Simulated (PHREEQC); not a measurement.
**Brine (model solution)**

Make-up at 20 °C: 0.46 mol/kgw Na2SO4, 0.057 mol/kgw KCl, 2.9 mol/kgw NaCl and 0.062 mol/kgw NaHCO3. Closed to the air; pH follows from the charge balance.

Computed with PHREEQC (Pitzer model, pitzer.dat).

Problem. Give the saturation index SI = log(IAP/K) of Glaserite (NaK3(SO4)2), Mirabilite (Na2SO4:10H2O), Arcanite (K2SO4), Burkeite (Na6CO3(SO4)2), Kalicinite (KHCO3), Natron (Na2CO3:10H2O), Halite (NaCl), before anything precipitates. Which could form?

Solution. Glaserite -4.39; Mirabilite -0.27; Arcanite -3.18; Burkeite -5.21; Kalicinite -3.64; Natron -3.44; Halite -0.83. All of them are undersaturated. (pH 7.41.)

In brines, pH and single-ion activities rest on the MacInnes convention.

A positive SI says that a solid can form, not how fast.
